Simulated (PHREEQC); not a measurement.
Acid mine or pickling water

Synthetic water in mg/L, 25 °C, pH 1.83, pe 9.9:

```
constituent              mg/L
-----------------------  ----
Na                        462
K                         234
Ca                        399
Mg                       30.9
Cl                        344
S(6) as SO4              3290
Ba                       2.75
Mn(2)                    42.1
O(0) (dissolved oxygen)  8.32
```

Valence states are taken as typed.

Model: ion-association model, phreeqc.dat, run in PHREEQC.

Question: Give the saturation index SI = log(IAP/K) of Sylvite (KCl), Halite (NaCl), Gypsum (CaSO4:2H2O), before anything precipitates. Which could form?

Answer: Sylvite -5.37; Halite -5.50; Gypsum -0.17. All of them are undersaturated. (pH 1.83.)
